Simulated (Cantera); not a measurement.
Equilibrium for titanium nitride, carbide and oxide coatings: Ti(NMe₂)₄ + NH₃ + N₂

Charge: 1 mol Ti(NMe₂)₄, 0.22 mol NH₃, 3.7 mol N₂, held at 10000 Pa.

Cantera equilibrium calculation (NASA polynomials, part measured and part estimated; ideal gas, pure solids and liquids). Candidate condensed phases: C, C₆H₆, C₇H₈, C₈H₁₈, Ti, TiC, TiN; 93 gas species. The feed counts by its element totals alone. TiN, TiC: taken at fixed stoichiometry. Condensed phases not in the tables: solid solutions among these carbides, nitrides and lower oxides. Kinetics and transport are ignored.

| T (°C) | log p H₂ | log p N₂ | log p CH₄ | log p HCN | log p H | log p C₂H₂ (acetylene) | n C(graphite) | n TiN(s) | n TiC(s) |
|---|---|---|---|---|---|---|---|---|---|
| 777 | -1.16 | -1.52 | -3.56 | -6.29 | -8.67 | -9.54 | 7.95 | 1.00 | 0 |
| 877 | -1.16 | -1.52 | -3.94 | -5.72 | -7.71 | -8.57 | 7.98 | 1.00 | 0 |
| 977 | -1.16 | -1.52 | -4.27 | -5.24 | -6.89 | -7.75 | 7.99 | 1.00 | 0 |
| 1077 | -1.16 | -1.52 | -4.55 | -4.83 | -6.20 | -7.06 | 7.99 | 1.00 | 0 |
| 1177 | -1.16 | -1.52 | -4.79 | -4.47 | -5.60 | -6.47 | 7.99 | 1.00 | 0 |
| 1277 | -1.16 | -1.52 | -5.00 | -4.17 | -5.08 | -5.95 | 7.99 | 1.00 | 0 |
| 1377 | -1.17 | -1.50 | -5.21 | -3.89 | -4.63 | -5.51 | 6.97 | 0 | 1.00 |
| 1477 | -1.17 | -1.50 | -5.38 | -3.65 | -4.22 | -5.11 | 6.95 | 0 | 1.00 |
log p: log10 of the partial pressure in bar; n: condensed amount in mol.

From 777 °C to 1277 °C the condensed part is C(graphite) + TiN(s). From 1377 °C to 1477 °C the condensed part is C(graphite) + TiC(s).
